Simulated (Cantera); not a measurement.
A freely propagating, adiabatic, planar premixed flame of 21.7 % CO, 1.02 % H₂, 2.61 % CH₄, 13.8 % O₂, 60.8 % N₂, unburnt at 675 K and 4.10 bar; mixture-averaged transport, grid criteria slope 0.08 and curve 0.16, no radiation.

Computed with Cantera and GRI-Mech 3.0 (53 species, 325 reactions). Burning velocities carry a grid error of a few per cent, more on coarse grids.

x: mole fraction of selected species; z is measured from the peak of heat release.

| z (mm) | T (K) | u (m/s) | x CO | x H₂ | x CH₄ | x H₂O₂ | x C₂H₂ | x CH₂CO |
|---|---|---|---|---|---|---|---|---|
| -0.320 | 675 | 1.68 | 0.217 | 0.0102 | 0.0261 | <1e-8 | <1e-8 | <1e-8 |
| -0.213 | 675 | 1.68 | 0.217 | 0.0102 | 0.0261 | 4.70e-8 | <1e-8 | <1e-8 |
| -0.160 | 676 | 1.69 | 0.217 | 0.0103 | 0.0261 | 2.95e-7 | <1e-8 | <1e-8 |
| -0.107 | 681 | 1.70 | 0.217 | 0.0103 | 0.0259 | 2.64e-6 | <1e-8 | 2.34e-8 |
| -0.0533 | ? | 1.95 | 0.214 | 0.0105 | 0.0238 | 3.76e-5 | 2.39e-8 | 1.65e-6 |
| -0.0266 | ? | 2.68 | 0.206 | 0.0106 | 0.0168 | 4.64e-5 | 1.80e-7 | 9.86e-6 |
| 0 | ? | 3.72 | 0.186 | 0.00940 | 0.00458 | 4.23e-6 | 6.72e-7 | 1.08e-5 |
| 0.0266 | 1754 | 4.27 | 0.155 | 0.00657 | 0.000237 | 1.08e-6 | 7.01e-8 | 1.02e-6 |
| 0.0533 | 1883 | 4.53 | 0.129 | 0.00584 | 4.84e-6 | 7.09e-7 | <1e-8 | 2.52e-8 |
| 0.107 | 2030 | 4.81 | 0.107 | 0.00615 | <1e-8 | 4.23e-7 | <1e-8 | <1e-8 |
| 0.213 | 2170 | 5.09 | 0.0945 | 0.00573 | <1e-8 | 2.56e-7 | <1e-8 | <1e-8 |
| 0.426 | 2289 | 5.33 | 0.0851 | 0.00489 | <1e-8 | 1.62e-7 | <1e-8 | <1e-8 |
| 0.852 | 2379 | 5.50 | 0.0767 | 0.00418 | <1e-8 | 1.08e-7 | <1e-8 | <1e-8 |

Task: Some entries are withheld; supply them.

Result: 
- -0.0533, T (K): 781
- -0.0266, T (K): 1075
- 0, T (K): 1505
